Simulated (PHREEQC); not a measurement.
Consider water at 25 °C with 12 mmol/kgw PbCl2. It is in equilibrium with CO2 at log p = -1 (atm). Otherwise closed; pH follows from the charge balance.

Model: ion-association model, phreeqc.dat, run in PHREEQC.

Task: Give the saturation index SI = log(IAP/K) of Cerussite (PbCO3), Pb(OH)2 (Pb(OH)2), before anything precipitates. Which could form?

Result: Cerussite -0.23; Pb(OH)2 -2.36. All of them are undersaturated. (pH 4.07.)

A positive SI says that a solid can form, not how fast.
